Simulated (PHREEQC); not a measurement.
Part of a PHREEQC output (ion-association model, wateq4f.dat) (species under 1e-09 mol/kgw left out):

```
Initial solution 1.

-----------------------------Solution composition------------------------------

	Elements           Molality       Moles

	C(4)              1.074e-05   1.074e-05  Equilibrium with CO2(g)
	Cl                4.200e-03   4.200e-03
	Cu(2)             2.100e-03   2.100e-03
	N(5)              5.300e-03   5.300e-03
	Na                1.640e-04   1.640e-04
	S(6)              8.200e-05   8.200e-05

----------------------------Description of solution----------------------------

                                       pH  =   2.319      Charge balance
                                       pe  =   4.000
                        Activity of water  =   1.000
                 Ionic strength (mol/kgw)  =   1.174e-02
                       Mass of water (kg)  =   1.000e+00
                 Total alkalinity (eq/kg)  =  -5.300e-03
                       Total CO2 (mol/kg)  =   1.074e-05
                       Temperature (°C)  =  25.00
                  Electrical balance (eq)  =   2.223e-14
 Percent error, 100*(Cat-|An|)/(Cat+|An|)  =   0.00
                               Iterations  =  16
                                  Total H  = 1.110177e+02
                                  Total O  = 5.552247e+01

----------------------------Distribution of species----------------------------

                                               Log       Log       Log    mole V
   Species          Molality    Activity  Molality  Activity     Gamma  cm³/mol

   H+              5.282e-03   4.797e-03    -2.277    -2.319    -0.042      0.00
   H2O             5.551e+01   9.997e-01     1.744    -0.000     0.000     18.07
C(4)          1.074e-05
   CO2             1.074e-05   1.077e-05    -4.969    -4.968     0.001     (0)
   HCO3-           1.110e-09   9.980e-10    -8.955    -9.001    -0.046     (0)
Cl            4.200e-03
   Cl-             4.185e-03   3.738e-03    -2.378    -2.427    -0.049     (0)
   CuCl+           1.534e-05   1.373e-05    -4.814    -4.862    -0.048     (0)
   CuCl2           2.748e-08   2.756e-08    -7.561    -7.560     0.001     (0)
Cu(2)         2.100e-03
   Cu+2            2.075e-03   1.364e-03    -2.683    -2.865    -0.182     (0)
   CuCl+           1.534e-05   1.373e-05    -4.814    -4.862    -0.048     (0)
   CuSO4           9.729e-06   9.755e-06    -5.012    -5.011     0.001     (0)
   CuCl2           2.748e-08   2.756e-08    -7.561    -7.560     0.001     (0)
   CuOH+           3.178e-09   2.843e-09    -8.498    -8.546    -0.048     (0)
N(5)          5.300e-03
   NO3-            5.300e-03   4.724e-03    -2.276    -2.326    -0.050     (0)
Na            1.640e-04
   Na+             1.640e-04   1.470e-04    -3.785    -3.833    -0.047     (0)
   NaSO4-          2.871e-08   2.580e-08    -7.542    -7.588    -0.046     (0)
S(6)          8.200e-05
   SO4-2           5.401e-05   3.503e-05    -4.267    -4.456    -0.188     (0)
   HSO4-           1.823e-05   1.633e-05    -4.739    -4.787    -0.048     (0)
   CuSO4           9.729e-06   9.755e-06    -5.012    -5.011     0.001     (0)
   NaSO4-          2.871e-08   2.580e-08    -7.542    -7.588    -0.046     (0)

------------------------------Saturation indices-------------------------------

  Phase               SI** log IAP   log K(298 K,   1 atm)

  Antlerite       -12.07     -3.78    8.29  Cu3(OH)4SO4
  Atacamite        -8.54     -1.20    7.34  Cu2(OH)3Cl
  Azurite         -21.07    -17.32    3.75  Cu3(OH)2(CO3)2
  Brochantite     -17.34     -2.00   15.34  Cu4(OH)6SO4
  Chalcanthite     -4.68     -7.32   -2.64  CuSO4:5H2O
  CO2(g)           -3.50     -4.97   -1.47  CO2
  Cu(OH)2          -6.87      1.77    8.64  Cu(OH)2
  Cu2(OH)3NO3     -10.34     -1.10    9.24  Cu2(OH)3NO3
  CuCO3           -10.25    -19.88   -9.63  CuCO3
  CuOCuSO4        -17.08     -5.55   11.53  CuO:CuSO4
  CuSO4           -10.33     -7.32    3.01  CuSO4
  H2(g)           -12.64    -15.79   -3.15  H2
  H2O(g)           -1.51     -0.00    1.51  H2O
  Halite           -7.84     -6.26    1.58  NaCl
  Langite         -18.79     -2.00   16.79  Cu4(OH)6SO4:H2O
  Malachite       -12.92     -7.77    5.15  Cu2(OH)2CO3
  Melanothallite  -11.45     -7.72    3.73  CuCl2
  Mirabilite      -11.01    -12.12   -1.11  Na2SO4:10H2O
  Nahcolite       -12.29    -12.83   -0.55  NaHCO3
  Natron          -23.37    -24.68   -1.31  Na2CO3:10H2O
  O2(g)           -57.91    -60.80   -2.89  O2
  Tenorite         -5.85      1.77    7.62  CuO
  Thenardite      -11.94    -12.12   -0.18  Na2SO4
  Thermonatrite   -24.80    -24.68    0.12  Na2CO3:H2O
  Trona           -36.71    -37.51   -0.80  NaHCO3:Na2CO3:2H2O

**For a gas, SI = log10(fugacity). Fugacity = pressure * phi / 1 atm.
  For ideal gases, phi = 1.
```

What share of the S does its main species hold, and what mean charge does dissolved S carry?

SO4-2 holds 66 % of the S; over all its species the charge per S is -1.54.

Precipitation was switched off in this run. Rows of some solids may be left out of the saturation table. The pe isn't typed and stays at its default of 4, so the indices of metals, sulfur and redox gases mean little.
